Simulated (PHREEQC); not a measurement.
Part of a PHREEQC output (ion-association model, phreeqc.dat) (species under 1e-09 mol/kgw left out):

```
Initial solution 1.

-----------------------------Solution composition------------------------------

	Elements           Molality       Moles

	Ca                1.218e-03   1.218e-03
	Cl                2.644e-03   2.644e-03
	Fe(3)             5.876e-06   5.876e-06
	K                 6.447e-05   6.447e-05
	Mg                9.135e-04   9.135e-04
	Na                2.437e-03   2.437e-03
	S(6)              2.145e-03   2.145e-03
	Zn                1.310e-05   1.310e-05

----------------------------Description of solution----------------------------

                                       pH  =   4.070
                                       pe  =  12.400
    Specific Conductance (µS/cm,  25°C)  = 771
                        Density (g/cm³)  =   0.99743
                               Volume (L)  =   1.00300
                        Activity of water  =   1.000
                 Ionic strength (mol/kgw)  =   9.946e-03
                       Mass of water (kg)  =   1.000e+00
                 Total alkalinity (eq/kg)  =  -1.063e-04
                       Temperature (°C)  =  25.00
                  Electrical balance (eq)  =  -3.175e-05
 Percent error, 100*(Cat-|An|)/(Cat+|An|)  =  -0.25
                               Iterations  =   4
                                  Total H  = 1.110125e+02
                                  Total O  = 5.551481e+01

----------------------------Distribution of species----------------------------

                                               Log       Log       Log    mole V
   Species          Molality    Activity  Molality  Activity     Gamma  cm³/mol

   H+              9.317e-05   8.511e-05    -4.031    -4.070    -0.039      0.00
   H2O             5.551e+01   9.998e-01     1.744    -0.000     0.000     18.07
Ca            1.218e-03
   Ca+2            1.064e-03   7.143e-04    -2.973    -3.146    -0.173    -17.93
   CaSO4           1.537e-04   1.541e-04    -3.813    -3.812     0.001      7.50
   CaHSO4+         9.555e-08   8.620e-08    -7.020    -7.064    -0.045     (0)
Cl            2.644e-03
   Cl-             2.644e-03   2.382e-03    -2.578    -2.623    -0.045     18.14
   ZnCl+           5.202e-08   4.691e-08    -7.284    -7.329    -0.045    -13.88
   FeCl+2          1.383e-09   9.244e-10    -8.859    -9.034    -0.175     (0)
Fe(3)         5.876e-06
   Fe(OH)2+        4.188e-06   3.791e-06    -5.378    -5.421    -0.043     (0)
   FeOH+2          1.458e-06   9.746e-07    -5.836    -6.011    -0.175     (0)
   FeSO4+          1.890e-07   1.709e-07    -6.724    -6.767    -0.044     (0)
   Fe+3            2.900e-08   1.285e-08    -7.538    -7.891    -0.354     (0)
   Fe(OH)3         5.724e-09   5.737e-09    -8.242    -8.241     0.001     (0)
   Fe(SO4)2-       5.028e-09   4.536e-09    -8.299    -8.343    -0.045     (0)
   FeCl+2          1.383e-09   9.244e-10    -8.859    -9.034    -0.175     (0)
K             6.447e-05
   K+              6.393e-05   5.758e-05    -4.194    -4.240    -0.045      9.07
   KSO4-           5.421e-07   4.907e-07    -6.266    -6.309    -0.043     34.17
Mg            9.135e-04
   Mg+2            7.666e-04   5.178e-04    -3.115    -3.286    -0.170    -21.61
   MgSO4           1.469e-04   1.472e-04    -3.833    -3.832     0.001      5.84
Na            2.437e-03
   Na+             2.422e-03   2.189e-03    -2.616    -2.660    -0.044     -1.38
   NaSO4-          1.470e-05   1.331e-05    -4.833    -4.876    -0.043     14.32
S(6)          2.145e-03
   SO4-2           1.816e-03   1.213e-03    -2.741    -2.916    -0.175     14.77
   CaSO4           1.537e-04   1.541e-04    -3.813    -3.812     0.001      7.50
   MgSO4           1.469e-04   1.472e-04    -3.833    -3.832     0.001      5.84
   NaSO4-          1.470e-05   1.331e-05    -4.833    -4.876    -0.043     14.32
   HSO4-           1.113e-05   1.004e-05    -4.954    -4.998    -0.045     40.34
   ZnSO4           2.076e-06   2.080e-06    -5.683    -5.682     0.001     21.71
   KSO4-           5.421e-07   4.907e-07    -6.266    -6.309    -0.043     34.17
   FeSO4+          1.890e-07   1.709e-07    -6.724    -6.767    -0.044     (0)
   CaHSO4+         9.555e-08   8.620e-08    -7.020    -7.064    -0.045     (0)
   Zn(SO4)2-2      3.097e-08   2.051e-08    -7.509    -7.688    -0.179    -12.81
   Fe(SO4)2-       5.028e-09   4.536e-09    -8.299    -8.343    -0.045     (0)
Zn            1.310e-05
   Zn+2            1.094e-05   7.316e-06    -4.961    -5.136    -0.175    -25.15
   ZnSO4           2.076e-06   2.080e-06    -5.683    -5.682     0.001     21.71
   ZnCl+           5.202e-08   4.691e-08    -7.284    -7.329    -0.045    -13.88
   Zn(SO4)2-2      3.097e-08   2.051e-08    -7.509    -7.688    -0.179    -12.81

------------------------------Saturation indices-------------------------------

  Phase               SI** log IAP   log K(298 K,   1 atm)

  Fe(OH)3(a)       -0.57      4.32    4.89  Fe(OH)3
  Goethite          5.32      4.32   -1.00  FeOOH
  Gypsum           -1.48     -6.06   -4.58  CaSO4:2H2O
  H2(g)           -32.99    -36.09   -3.10  H2
  H2O(g)           -1.50     -0.00    1.50  H2O
  Halite           -6.85     -5.28    1.57  NaCl
  Hematite         12.65      8.64   -4.01  Fe2O3
  Jarosite-K       -0.12     -9.33   -9.21  KFe3(SO4)2(OH)6
  O2(g)           -17.31    -20.20   -2.89  O2
  Sylvite          -7.76     -6.86    0.90  KCl
  Zn(OH)2(e)       -8.50      3.00   11.50  Zn(OH)2

**For a gas, SI = log10(fugacity). Fugacity = pressure * phi / 1 atm.
  For ideal gases, phi = 1.
```

**Question.** What share of the Mg does its main species hold, and what mean charge does dissolved Mg carry?

**Answer.** Mg+2 holds 84 % of the Mg; over all its species the charge per Mg is 1.68.

Precipitation was switched off in this run. Examples of supersaturated solids here: Hematite (slow to form), Goethite (slow to form). Others may be too. Complexes and solids missing from the database can't appear. Rows of some solids may be left out of the saturation table.
